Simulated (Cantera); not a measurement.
Cantera run:

```python
import numpy as np
import cantera as ct

gas_names = """
    C CF CF2 CF3 CF4 CH CHF3 CH2 CH2F2 CH3 CH3F CH4 C2 C2F2 C2F4 C2H C2HF C2H2,acetylene C2H2,vinylidene
    C2H3,vinyl C2H4 C2H5 C2H6 C3 C3H3,propargyl C3H4,allene C3H4,propyne C3H4,cyclo- C3H5,allyl
    C3H6,propylene C3H6,cyclo- C3H7,n-propyl C3H7,i-propyl C3H8 C4 C4H2 C4H4,1,3-cyclo- C4H6,butadiene
    C4H6,2-butyne C4H6,cyclo- C4H8,1-butene C4H8,cis2-buten C4H8,tr2-butene C4H8,isobutene C4H8,cyclo-
    C4H9,n-butyl C4H9,i-butyl C4H9,s-butyl C4H9,t-butyl C4H10,isobutane C4H10,n-butane C5 C5H6,1,3cyclo-
    C5H8,cyclo- C5H10,1-pentene C5H10,cyclo- C5H11,pentyl C5H11,t-pentyl C5H12,n-pentane C5H12,i-pentane
    CH3C(CH3)2CH3 C6H2 C6H5,phenyl C6H6 C6H10,cyclo- C6H12,1-hexene C6H12,cyclo- C6H13,n-hexyl
    C7H7,benzyl C7H8 C7H14,1-heptene C7H15,n-heptyl C7H16,n-heptane C8H8,styrene C8H10,ethylbenz
    C8H16,1-octene C8H17,n-octyl C8H18,isooctane C8H18,n-octane C9H19,n-nonyl C10H8,naphthale
    C10H21,n-decyl C12H9,o-bipheny C12H10,bipheny F F2 H HF H2 H2F2 H3F3 H4F4 H5F5 H6F6 H7F7
""".split()
cond_names = """
    C(gr) C6H6(L) C7H8(L) C8H18(L),n-octa
""".split()


def load(file, names, dense=False):
    # The tables refer to 1 bar. Condensed volumes are neglected.
    table = {s.name: s for s in ct.Species.list_from_file(file)}
    out = []
    for n in names:
        d = dict(table[n].input_data)
        d["thermo"] = dict(d["thermo"], **{"reference-pressure": 1e5})
        if dense:
            d["equation-of-state"] = {"model": "constant-volume", "density": "1e6 g/cm^3"}
        out.append(ct.Species.from_dict(d))
    return out


gas = ct.Solution(thermo="ideal-gas", species=load("nasa_gas.yaml", gas_names))
cond = {s.name: ct.Solution(thermo="fixed-stoichiometry", species=[s], name=s.name)
        for s in load("nasa_condensed.yaml", cond_names, dense=True)}
atoms = {
    'c-C4F8': {'C': 4, 'F': 8},
    'F2': {'F': 2},
    'H2': {'H': 2},
}
top_T = {'C(gr)': 4500}  # K; cautious upper limits of use, not melting points


def equilibrate(T, P, feed):
    n = {}
    for name, mol in feed.items():
        for a, k in atoms[name].items():
            n[a] = n.get(a, 0.0) + k * mol
    gas.TPX = T, P, n
    mass = sum(n.values()) * gas.mean_molecular_weight
    gas.equilibrate("TP")
    valid = [c for c in cond.values() if c.min_temp <= T <= top_T.get(c.name, c.max_temp)]
    mix = ct.Mixture([(gas, mass / gas.mean_molecular_weight)] + [(c, 0.0) for c in valid])
    mix.T, mix.P = T, P
    mix.equilibrate("TP", solver="vcs", rtol=1e-11, max_steps=5000)
    return mix


results = []
feed = {'c-C4F8': 1, 'F2': 0.69, 'H2': 3}  # mol
for P in [1, 4.2, 18, 75, 320, 1300, 5600, 24000, 100000]:
    for T in [1450, 1600, 1750, 1900, 2050, 2200, 2350, 2500, 2650, 2800, 2950, 3100]:
        mix = equilibrate(T, P, feed)
        results.append((T, P, feed, dict(zip(mix.species_names, mix.species_moles))))

for T, P, feed, n in results:
    print(f"{T:7g} {P:10.4g}  " + (" + ".join(c for c in cond_names if n.get(c, 0) > 1e-12) or "gas only"))
```

Result:

```
   1450          1  C(gr)
   1600          1  C(gr)
   1750          1  C(gr)
   1900          1  C(gr)
   2050          1  C(gr)
   2200          1  C(gr)
   2350          1  C(gr)
   2500          1  C(gr)
   2650          1  gas only
   2800          1  gas only
   2950          1  gas only
   3100          1  gas only
   1450        4.2  C(gr)
   1600        4.2  C(gr)
   1750        4.2  C(gr)
   1900        4.2  C(gr)
   2050        4.2  C(gr)
   2200        4.2  C(gr)
   2350        4.2  C(gr)
   2500        4.2  C(gr)
   2650        4.2  gas only
   2800        4.2  gas only
   2950        4.2  gas only
   3100        4.2  gas only
   1450         18  C(gr)
   1600         18  C(gr)
   1750         18  C(gr)
   1900         18  C(gr)
   2050         18  C(gr)
   2200         18  C(gr)
   2350         18  C(gr)
   2500         18  C(gr)
   2650         18  C(gr)
   2800         18  gas only
   2950         18  gas only
   3100         18  gas only
   1450         75  C(gr)
   1600         75  C(gr)
   1750         75  C(gr)
   1900         75  C(gr)
   2050         75  C(gr)
   2200         75  C(gr)
   2350         75  C(gr)
   2500         75  C(gr)
   2650         75  C(gr)
   2800         75  C(gr)
   2950         75  gas only
   3100         75  gas only
   1450        320  C(gr)
   1600        320  C(gr)
   1750        320  C(gr)
   1900        320  C(gr)
   2050        320  C(gr)
   2200        320  C(gr)
   2350        320  C(gr)
   2500        320  C(gr)
   2650        320  C(gr)
   2800        320  C(gr)
   2950        320  C(gr)
   3100        320  gas only
   1450       1300  C(gr)
   1600       1300  C(gr)
   1750       1300  C(gr)
   1900       1300  C(gr)
   2050       1300  C(gr)
   2200       1300  C(gr)
   2350       1300  C(gr)
   2500       1300  C(gr)
   2650       1300  C(gr)
   2800       1300  C(gr)
   2950       1300  C(gr)
   3100       1300  C(gr)
   1450       5600  C(gr)
   1600       5600  C(gr)
   1750       5600  C(gr)
   1900       5600  C(gr)
   2050       5600  C(gr)
   2200       5600  C(gr)
   2350       5600  C(gr)
   2500       5600  C(gr)
   2650       5600  C(gr)
   2800       5600  C(gr)
   2950       5600  C(gr)
   3100       5600  C(gr)
   1450    2.4e+04  C(gr)
   1600    2.4e+04  C(gr)
   1750    2.4e+04  C(gr)
   1900    2.4e+04  C(gr)
   2050    2.4e+04  C(gr)
   2200    2.4e+04  C(gr)
   2350    2.4e+04  C(gr)
   2500    2.4e+04  C(gr)
   2650    2.4e+04  C(gr)
   2800    2.4e+04  C(gr)
   2950    2.4e+04  C(gr)
   3100    2.4e+04  C(gr)
   1450      1e+05  C(gr)
   1600      1e+05  C(gr)
   1750      1e+05  C(gr)
   1900      1e+05  C(gr)
   2050      1e+05  C(gr)
   2200      1e+05  C(gr)
   2350      1e+05  C(gr)
   2500      1e+05  C(gr)
   2650      1e+05  C(gr)
   2800      1e+05  C(gr)
   2950      1e+05  C(gr)
   3100      1e+05  C(gr)
```

Method: chemical equilibrium by Gibbs-energy minimisation in Cantera with the NASA 1993 tables (ideal gas, pure condensed phases). The feed counts by its element totals alone.
